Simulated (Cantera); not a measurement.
Feed: 1 mol Pb, 0.17 mol NH3, 1.5 mol CO, held at 800 °C and 0.000170 bar.

Method: chemical equilibrium by Gibbs-energy minimisation in Cantera with the NASA 1993 tables (ideal gas, pure condensed phases). Candidate condensed phases: C, C6H6, C7H8, C8H18, H2O, Pb, PbO, PbO2, Pb3O4; 139 gas species. Kinetics and transport are ignored.

Base state: CO 0.528, Pb 0.352, H2 0.0898, N2 0.0299 (mole fractions); condensed: gas only.

What changes in the equilibrium state with this change: NH3 from 0.17 to 1.3 mol?


```tsv
species	before	after
H2	0.0898	0.382
CO	0.528	0.294
Pb	0.352	0.196
N2	0.0299	0.127
```

What changes in the equilibrium state with this change: NH3 from 0.17 to 3.8 mol?


```tsv
species	before	after
H2	0.0898	0.564
N2	0.0299	0.188
CO	0.528	0.149
Pb	0.352	0.0990
```
